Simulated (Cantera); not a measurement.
A perfectly stirred reactor is fed with 6.22 % C2H6, 16.7 % O2, 77.1 % N2, at 1.01 bar; it is adiabatic with a 723 K inlet, and is followed from long to short residence time, starting on the burning branch (τ in s: 0.047, 0.022, 0.01, 0.0049, 0.0023, 0.0011, 0.0005, 0.00023, 0.00011, 5.2e-05, 2.4e-05, 1.1e-05).

Model: GRI-Mech 3.0 (53 species, 325 reactions), integrated in Cantera.

One state of this run: T (K) = 2144; x C2H6 = 7.63e-6; x O2 = 0.00164; x N2O = 4.88e-8; x H2 = 0.0316; x H = 0.00694; x O = 0.000601. x: mole fraction; the columns are a selection and need not sum to one.

Q: Which value of τ (s) does it belong to?
(A) 1.1e-5
(B) 0.0023
(C) 0.010
(D) 0.00011

A: B, 0.0023
